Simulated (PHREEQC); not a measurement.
Part of a PHREEQC output (ion-association model, phreeqc.dat) (species under 1e-09 mol/kgw left out):

```
Initial solution 1.

-----------------------------Solution composition------------------------------

	Elements           Molality       Moles

	Cl                5.100e-05   5.100e-05
	F                 1.460e-01   1.460e-01
	K                 3.600e-02   3.600e-02

----------------------------Description of solution----------------------------

                                       pH  =   2.605      Charge balance
                                       pe  =   4.000
    Specific Conductance (µS/cm,  33°C)  = 5442
                        Density (g/cm³)  =   0.99934
                               Volume (L)  =   1.00496
                        Activity of water  =   0.997
                 Ionic strength (mol/kgw)  =   3.888e-02
                       Mass of water (kg)  =   1.000e+00
                 Total alkalinity (eq/kg)  =  -1.101e-01
                       Temperature (°C)  =  33.00
                           Pressure (atm)  = 50.00
                  Electrical balance (eq)  =   2.938e-12
 Percent error, 100*(Cat-|An|)/(Cat+|An|)  =   0.00
                               Iterations  =   8
                                  Total H  = 1.111225e+02
                                  Total O  = 5.550622e+01

----------------------------Distribution of species----------------------------

                                               Log       Log       Log    mole V
   Species          Molality    Activity  Molality  Activity     Gamma  cm³/mol

   H+              2.877e-03   2.482e-03    -2.541    -2.605    -0.064      0.00
   H2O             5.551e+01   9.970e-01     1.744    -0.001     0.000     18.07
Cl            5.100e-05
   Cl-             5.100e-05   4.226e-05    -4.292    -4.374    -0.082     18.42
F             1.460e-01
   HF              9.643e-02   9.730e-02    -1.016    -1.012     0.004     12.91
   F-              2.808e-02   2.320e-02    -1.552    -1.634    -0.083     -0.99
   HF2-            1.074e-02   8.958e-03    -1.969    -2.048    -0.079     22.52
K             3.600e-02
   K+              3.600e-02   2.979e-02    -1.444    -1.526    -0.082      9.53

------------------------------Saturation indices-------------------------------

  Phase               SI** log IAP   log K(306 K,  50 atm)

  H2(g)           -13.28    -16.42   -3.14  H2
  H2O(g)           -1.29     -0.00    1.29  H2O
  O2(g)           -54.10    -57.08   -2.97  O2
  Sylvite          -6.85     -5.90    0.95  KCl

**For a gas, SI = log10(fugacity). Fugacity = pressure * phi / 1 atm.
  For ideal gases, phi = 1.
```

Task: What share of the F does its main species hold, and what mean charge does dissolved F carry?

Result: HF holds 66 % of the F; over all its species the charge per F is -0.27.

Precipitation was switched off in this run. Under pressure, the constants of complexes without a molar volume in the database are unreliable. Rows of some solids may be left out of the saturation table. The pe isn't typed and stays at its default of 4, so the indices of metals, sulfur and redox gases mean little. The printed conductance leaves out ions that have no diffusion coefficient in the database. Solids whose constants lack an enthalpy keep their 25 °C log K in the table. Solids without a molar volume get a wrong pressure term in the table.
